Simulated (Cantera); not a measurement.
# Equilibrium for fluorocarbon and chlorocarbon gases: CH3Cl + Si + H2

A closed system holds: 1 mol CH3Cl, 0.35 mol Si, 0.28 mol H2.

These are equilibrium values from Cantera (NASA tables, ideal gas, pure condensed phases), not measurements of a reactor. Candidate condensed phases: C, C6H6, C7H8, C8H18, Si, SiC; 109 gas species. The tables' values for SiCl3 are old estimates. Rates play no part.

Stable condensed phases:

```
T in K \ P in Pa
              1    6.8     46    320   2200  15000 100000
   3100       A      A      A      A      A      B      B
   2950       A      A      A      A      B      B      B
   2800       A      A      A      B      B      B      C
   2650       A      A      B      B      B      C      C
   2500       A      B      B      B      B      C      C
   2350       B      B      B      B      C      C      C
   2200       B      B      B      C      C      C      C
   2050       B      C      C      C      C      C      C
   1900       C      C      C      C      C      C      C
   1750       C      C      C      C      C      C      C
   1600       C      C      C      C      C      C      C
```

A: gas only; B: C; C: C + SiC.
